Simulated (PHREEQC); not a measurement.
PHREEQC input (ion-association model, wateq4f.dat):

```
SOLUTION 1
  temp 25
  units mol/kgw
  pH 7 charge
  Se(6) 0.0033
END
```

Output:

```
Initial solution 1.

-----------------------------Solution composition------------------------------

	Elements           Molality       Moles

	Se(6)             3.300e-03   3.300e-03

----------------------------Description of solution----------------------------

                                       pH  =   2.254      Charge balance
                                       pe  =   4.000
                        Activity of water  =   1.000
                 Ionic strength (mol/kgw)  =   8.847e-03
                       Mass of water (kg)  =   1.000e+00
                 Total alkalinity (eq/kg)  =  -6.600e-03
                       Temperature (°C)  =  25.00
                  Electrical balance (eq)  =   1.683e-16
 Percent error, 100*(Cat-|An|)/(Cat+|An|)  =   0.00
                               Iterations  =  10
                                  Total H  = 1.110190e+02
                                  Total O  = 5.551942e+01

----------------------------Distribution of species----------------------------

                                               Log       Log       Log    mole V
   Species          Molality    Activity  Molality  Activity     Gamma  cm³/mol

   H+              6.073e-03   5.571e-03    -2.217    -2.254    -0.038      0.00
   OH-             1.985e-12   1.797e-12   -11.702   -11.746    -0.043     (0)
   H2O             5.551e+01   9.998e-01     1.744    -0.000     0.000     18.07
H(0)          4.385e-16
   H2              2.192e-16   2.197e-16   -15.659   -15.658     0.001     (0)
O(0)          0.000e+00
   O2              0.000e+00   0.000e+00   -61.065   -61.064     0.001     (0)
Se(6)         3.300e-03
   SeO4-2          2.773e-03   1.875e-03    -2.557    -2.727    -0.170     (0)
   HSeO4-          5.265e-04   4.775e-04    -3.279    -3.321    -0.042     (0)

------------------------------Saturation indices-------------------------------

  Phase               SI** log IAP   log K(298 K,   1 atm)

  H2(g)           -12.51    -15.66   -3.15  H2
  H2O(g)           -1.51     -0.00    1.51  H2O
  O2(g)           -58.17    -61.06   -2.89  O2

**For a gas, SI = log10(fugacity). Fugacity = pressure * phi / 1 atm.
  For ideal gases, phi = 1.
```

This is a speciation only: nothing precipitates in the calculation. Species that the database lacks are ignored. Rows of some solids may be left out of the saturation table. The pe isn't typed and stays at its default of 4, so the indices of metals, sulfur and redox gases mean little.
